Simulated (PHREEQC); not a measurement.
0.081 mol of Quartz (SiO2) reacts with 1 kg of water at 25 °C by the database's rate law, with 5.7 m² per mol, salt factor 1. Oxygen is held at 0.21 atm. No CO2 enters from the air. Nothing may precipitate in this run.

The numbers come from PHREEQC with the ion-association model, phreeqc.dat.

Q: Predict SI of Quartz at time (s) = 1.75e8, 2.19e8, 4.81e8, 6.12e8, 6.56e8.

A: 
```
time (s)  SI of Quartz
--------  ------------
1.75e8           -1.81
2.19e8           -1.71
4.81e8           -1.38
6.12e8           -1.27
6.56e8           -1.24
```

Species that the database lacks are ignored.
